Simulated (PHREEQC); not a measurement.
# Brackish or sea water

Model water analysis in mg/kgw, 65 °C, pH 6.92, pe 11.9:

| constituent | mg/kgw |
|---|---|
| Na | 2410 |
| K | 141 |
| Ca | 357 |
| Mg | 7.04 |
| Cl | 3620 |
| S(6) as SO4 | 1310 |
| Alkalinity as HCO3 | 21.5 |
| Cu(2) | 2.42 |
| Sr | 10.7 |
| Ni | 61.3 |

Valence states are taken as typed.

The numbers come from PHREEQC with the ion-association model, wateq4f.dat.

Problem. Give the saturation index SI = log(IAP/K) of Epsomite (MgSO4:7H2O), Nahcolite (NaHCO3), Tenorite (CuO), Celestite (SrSO4), Gypsum (CaSO4:2H2O), before anything precipitates. Which could form?

Solution. Epsomite -5.17; Nahcolite -4.91; Tenorite +2.12; Celestite -0.21; Gypsum -0.59. Supersaturated: Tenorite. (pH 6.92.)

Away from 25 °C the constants follow the database's enthalpies or fits; those with neither stay at their 25 °C values. The database's constant for dissolved Cu(OH)2 is higher than later reviews accept.
